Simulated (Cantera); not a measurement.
Input: 1 mol Si3N4, 0.041 mol CO2, a varied amount of H2, equilibrated at 4.28 Torr.

Method: chemical equilibrium by Gibbs-energy minimisation in Cantera with the NASA 1993 tables (ideal gas, pure condensed phases). Candidate condensed phases: C, C6H6, C7H8, C8H18, H2O, Si, SiC, SiO2, Si2N2O, Si3N4; 151 gas species. Mutual solubility and eutectic melting of coexisting phases are not modelled. The numbers say what is thermodynamically allowed, not how fast it happens.

Stable condensed phases, one row left out:

```
T in K \ n(H2) in mol
           4 4.7 5.5 6.5 7.6   9  11  12  15  17  20  24
   2123    A   A   A   A   A   A   A   A   A   A   A   A
   1923    B   B   B   B   B   B   B   B   B   B   B   B
   1823    B   B   B   B   B   B   B   B   B   B   B   B
   1723    B   B   B   B   B   B   B   B   B   B   B   B
   1623    C   C   C   C   C   C   C   C   C   C   C   D
   1523    E   C   C   C   C   C   C   C   C   C   C   C
   1423    E   E   E   E   E   E   E   E   E   E   E   E
   1323    E   E   E   E   E   E   E   E   E   E   E   E
   1223    E   E   E   E   E   E   E   E   E   E   E   E
   1123    F   E   E   E   E   E   E   E   E   E   E   E
```

A: Si; B: Si + SiC; C: Si + SiC + Si2N2O + Si3N4; D: Si + SiC + Si2N2O; E: SiC + Si2N2O + Si3N4; F: C + SiC + Si2N2O + Si3N4.

Problem. Give the row for 2023 K.

Solution. 4: Si + SiC; 4.7: Si + SiC; 5.5: Si + SiC; 6.5: Si + SiC; 7.6: Si + SiC; 9: Si + SiC; 11: Si + SiC; 12: Si + SiC; 15: Si + SiC; 17: Si + SiC; 20: Si + SiC; 24: Si + SiC.
